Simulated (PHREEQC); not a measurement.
PHREEQC input (ion-association model, wateq4f.dat):

```
SOLUTION 1
  temp 20
  units mmol/kgw
  pH 7 charge
  S(-2) 33
  Na 67.99
  Cl 1.1
  As(3) 0.89
END
```

Output (species under 1e-08 mol/kgw left out):

```
Initial solution 1.

-----------------------------Solution composition------------------------------

	Elements           Molality       Moles

	As(3)             8.900e-04   8.900e-04
	Cl                1.100e-03   1.100e-03
	Na                6.799e-02   6.799e-02
	S(-2)             3.300e-02   3.300e-02

----------------------------Description of solution----------------------------

                                       pH  =  12.427      Charge balance
                                       pe  =   4.000
                        Activity of water  =   0.998
                 Ionic strength (mol/kgw)  =   7.796e-02
                       Mass of water (kg)  =   1.000e+00
                 Total alkalinity (eq/kg)  =   6.689e-02
                       Temperature (°C)  =  20.00
                  Electrical balance (eq)  =  -1.110e-16
 Percent error, 100*(Cat-|An|)/(Cat+|An|)  =  -0.00
                               Iterations  =  11
                                  Total H  = 1.110603e+02
                                  Total O  = 5.553192e+01

----------------------------Distribution of species----------------------------

                                               Log       Log       Log    mole V
   Species          Molality    Activity  Molality  Activity     Gamma  cm³/mol

   OH-             2.317e-02   1.811e-02    -1.635    -1.742    -0.107     (0)
   H2O             5.551e+01   9.979e-01     1.744    -0.001     0.000     18.05
As(3)         8.900e-04
   H2AsO3-         8.146e-04   6.492e-04    -3.089    -3.188    -0.099     (0)
   AsS(OH)(HS)-    6.810e-05   5.448e-05    -4.167    -4.264    -0.097     (0)
   HAsO3-2         6.894e-06   2.781e-06    -5.162    -5.556    -0.394     (0)
   H3AsO3          4.072e-07   4.146e-07    -6.390    -6.382     0.008     (0)
Cl            1.100e-03
   Cl-             1.100e-03   8.622e-04    -2.959    -3.064    -0.106     (0)
Na            6.799e-02
   Na+             6.799e-02   5.431e-02    -1.168    -1.265    -0.098     (0)
S(-2)         3.300e-02
   HS-             2.290e-02   1.790e-02    -1.640    -1.747    -0.107     (0)
   S-2             9.961e-03   4.081e-03    -2.002    -2.389    -0.388     (0)
   AsS(OH)(HS)-    6.810e-05   5.448e-05    -4.167    -4.264    -0.097     (0)
   H2S             6.730e-08   6.852e-08    -7.172    -7.164     0.008     (0)

------------------------------Saturation indices-------------------------------

  Phase               SI** log IAP   log K(293 K,   1 atm)

  Arsenolite      -11.29    -12.76   -1.47  As2O3
  As2S3(am)        -9.65    -55.28  -45.63  As2S3
  As_native       -42.78    -55.66  -12.88  As
  Claudetite      -11.34    -12.76   -1.42  As2O3
  H2(g)           -32.85    -35.98   -3.13  H2
  H2O(g)           -1.64     -0.00    1.64  H2O
  H2S(g)           -6.22     -7.16   -0.94  H2S
  Halite           -5.90     -4.33    1.57  NaCl
  O2(g)           -19.20    -22.06   -2.85  O2
  Orpiment         -8.20    -55.28  -47.09  As2S3
  Realgar         -16.65    -36.98  -20.33  AsS
  Sulfur           20.74      5.61  -15.12  S

**For a gas, SI = log10(fugacity). Fugacity = pressure * phi / 1 atm.
  For ideal gases, phi = 1.
```

No solid was allowed to form. Species that the database lacks are ignored. With this much S-2 the pH rests on the database's HS-/S-2 constant; if that pK is higher, the solution is more alkaline. The database's pK near 12.9 for HS-/S-2 is now thought far too low, so its S-2 is overstated. The polysulfide entries of wateq4f.dat were taken out for this run. Rows of some solids may be left out of the saturation table. The pe isn't typed and stays at its default of 4, so the indices of metals, sulfur and redox gases mean little.
